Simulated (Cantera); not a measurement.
An isothermal, constant-pressure homogeneous reactor starts with CH2O : O2 : N2 = 0.0041 : 0.0033 : 1 (molar parts), at 925 K and 1400000 Pa.

Detailed kinetics in Cantera: GRI-Mech 3.0 (53 species, 325 reactions). The pressure lies above the range GRI-Mech 3.0 was tuned for (to about 10 atm). Below about 1000 K GRI-Mech 3.0 lacks low-temperature oxidation paths.

One state of this run: x CH2O = 2.64e-10; x O2 = 0.00109; x C2H4 = <1e-12; x H2 = 0.000567; x H2O2 = 5.15e-7; x H = 1.44e-9. x: mole fraction; the columns are a selection and need not sum to one.

Question: Which value of t (s) does it belong to?
A) 0.471
B) 100
C) 0.0324
D) 26.2

Answer: A, 0.471
